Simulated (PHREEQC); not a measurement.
Part of a PHREEQC output (ion-association model, wateq4f.dat) (species under 1e-09 mol/kgw left out):

```
Initial solution 1.

-----------------------------Solution composition------------------------------

	Elements           Molality       Moles

	Fe(3)             1.500e-01   1.500e-01
	N(5)              7.000e-01   7.000e-01

----------------------------Description of solution----------------------------

                                       pH  =   0.729      Charge balance
                                       pe  =   4.000
                        Activity of water  =   0.981
                 Ionic strength (mol/kgw)  =   1.147e+00
                       Mass of water (kg)  =   1.000e+00
                 Total alkalinity (eq/kg)  =  -5.500e-01
                       Temperature (°C)  =  20.00
                  Electrical balance (eq)  =   8.928e-12
 Percent error, 100*(Cat-|An|)/(Cat+|An|)  =   0.00
                               Iterations  =  11
                                  Total H  = 1.112657e+02
                                  Total O  = 5.760786e+01

----------------------------Distribution of species----------------------------

                                               Log       Log       Log    mole V
   Species          Molality    Activity  Molality  Activity     Gamma  cm³/mol

   H+              2.516e-01   1.864e-01    -0.599    -0.729    -0.130      0.00
   H2O             5.551e+01   9.813e-01     1.744    -0.008     0.000     18.05
Fe(3)         1.500e-01
   Fe+3            1.484e-01   9.979e-03    -0.829    -2.001    -1.172     (0)
   FeOH+2          1.537e-03   2.514e-04    -2.813    -3.600    -0.786     (0)
   Fe2(OH)2+4      5.275e-05   2.098e-06    -4.278    -5.678    -1.400     (0)
   Fe(OH)2+        5.558e-07   3.612e-07    -6.255    -6.442    -0.187     (0)
   Fe3(OH)4+5      3.904e-08   2.532e-10    -7.408    -9.597    -2.188     (0)
N(5)          7.000e-01
   NO3-            7.000e-01   3.813e-01    -0.155    -0.419    -0.264     (0)

------------------------------Saturation indices-------------------------------

  Phase               SI** log IAP   log K(293 K,   1 atm)

  Fe(OH)3(a)       -4.73      0.16    4.89  Fe(OH)3
  Goethite          0.99      0.17   -0.82  FeOOH
  H2(g)            -9.46    -12.59   -3.13  H2
  H2O(g)           -1.65     -0.01    1.64  H2O
  Hematite          3.97      0.35   -3.62  Fe2O3
  Maghemite        -6.04      0.35    6.39  Fe2O3
  O2(g)           -66.01    -68.86   -2.85  O2

**For a gas, SI = log10(fugacity). Fugacity = pressure * phi / 1 atm.
  For ideal gases, phi = 1.
```

Question: What share of the Fe does its main species hold, and what mean charge does dissolved Fe carry?

Answer: Fe+3 holds 99 % of the Fe; over all its species the charge per Fe is 2.99.

This is a speciation only: nothing precipitates in the calculation. The solution is supersaturated, for example in Hematite (slow to form), Goethite (slow to form), so a real one may precipitate; this is no full list. The ionic strength is past about 0.7 mol/kgw, beyond the range of this activity model, so the values are rough. Rows of some solids may be left out of the saturation table. The pe isn't typed and stays at its default of 4, so the indices of metals, sulfur and redox gases mean little.
